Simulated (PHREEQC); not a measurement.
PHREEQC input (ion-association model, phreeqc.dat):

```
SOLUTION 1
  temp 90
  units mol/kgw
  pH 7 charge
  S(6) 0.0058
  K 0.0116
  Cl 0.591
  Cu(2) 0.29
END
```

Output (species under 1e-12 mol/kgw left out):

```
Initial solution 1.

-----------------------------Solution composition------------------------------

	Elements           Molality       Moles

	Cl                5.910e-01   5.910e-01
	Cu(2)             2.900e-01   2.900e-01
	K                 1.160e-02   1.160e-02
	S(6)              5.800e-03   5.800e-03

----------------------------Description of solution----------------------------

                                       pH  =   2.173      Charge balance
                                       pe  =   4.000
    Specific Conductance (µS/cm,  90°C)  = 71473
                        Density (g/cm³)  =   0.99947
                               Volume (L)  =   1.04095
                        Activity of water  =   0.989
                 Ionic strength (mol/kgw)  =   4.267e-01
                       Mass of water (kg)  =   1.000e+00
                 Total alkalinity (eq/kg)  =  -1.100e-02
                       Temperature (°C)  =  90.00
                  Electrical balance (eq)  =   1.488e-09
 Percent error, 100*(Cat-|An|)/(Cat+|An|)  =   0.00
                               Iterations  =   9
                                  Total H  = 1.110234e+02
                                  Total O  = 5.552942e+01

----------------------------Distribution of species----------------------------

                                               Log       Log       Log    mole V
   Species          Molality    Activity  Molality  Activity     Gamma  cm³/mol

   H+              9.010e-03   6.719e-03    -2.045    -2.173    -0.127      0.00
   OH-             9.505e-11   5.794e-11   -10.022   -10.237    -0.215     -3.63
   H2O             5.551e+01   9.887e-01     1.744    -0.005     0.000     18.66
Cl            5.910e-01
   Cl-             3.487e-01   2.178e-01    -0.458    -0.662    -0.204     17.86
   CuCl+           1.957e-01   1.228e-01    -0.708    -0.911    -0.202     -6.38
   CuCl2           2.319e-02   2.558e-02    -1.635    -1.592     0.043     70.03
   CuCl3-          8.110e-05   5.090e-05    -4.091    -4.293    -0.202     (0)
   CuCl4-2         1.013e-06   1.912e-07    -5.994    -6.719    -0.724     (0)
Cu(2)         2.900e-01
   CuCl+           1.957e-01   1.228e-01    -0.708    -0.911    -0.202     -6.38
   Cu+2            6.943e-02   1.536e-02    -1.158    -1.814    -0.655    -26.89
   CuCl2           2.319e-02   2.558e-02    -1.635    -1.592     0.043     70.03
   CuSO4           1.595e-03   1.760e-03    -2.797    -2.754     0.043     17.28
   CuCl3-          8.110e-05   5.090e-05    -4.091    -4.293    -0.202     (0)
   CuCl4-2         1.013e-06   1.912e-07    -5.994    -6.719    -0.724     (0)
   Cu2(OH)2+2      1.886e-07   4.470e-08    -6.725    -7.350    -0.625     (0)
   CuOH+           3.601e-08   2.260e-08    -7.444    -7.646    -0.202     (0)
   Cu(OH)2         6.298e-12   6.948e-12   -11.201   -11.158     0.043     (0)
K             1.160e-02
   K+              1.153e-02   7.130e-03    -1.938    -2.147    -0.209     10.69
   KSO4-           7.364e-05   4.936e-05    -4.133    -4.307    -0.174     34.67
S(6)          5.800e-03
   SO4-2           2.140e-03   3.883e-04    -2.670    -3.411    -0.741     18.47
   HSO4-           1.991e-03   1.389e-03    -2.701    -2.857    -0.156     42.09
   CuSO4           1.595e-03   1.760e-03    -2.797    -2.754     0.043     17.28
   KSO4-           7.364e-05   4.936e-05    -4.133    -4.307    -0.174     34.67

------------------------------Saturation indices-------------------------------

  Phase               SI** log IAP   log K(363 K,   1 atm)

  H2(g)           -12.61    -15.73   -3.12  H2
  H2O(g)           -0.17     -0.00    0.16  H2O
  O2(g)           -40.60    -43.72   -3.11  O2
  Sylvite          -3.98     -2.81    1.17  KCl

**For a gas, SI = log10(fugacity). Fugacity = pressure * phi / 1 atm.
  For ideal gases, phi = 1.
```

Precipitation was switched off in this run. Complexes and solids missing from the database can't appear. At this temperature some constants are extrapolated from 25 °C, and those without enthalpy data are left unchanged. Rows of some solids may be left out of the saturation table. The pe isn't typed and stays at its default of 4, so the indices of metals, sulfur and redox gases mean little. The printed conductance leaves out ions that have no diffusion coefficient in the database. Solids whose constants lack an enthalpy keep their 25 °C log K in the table.
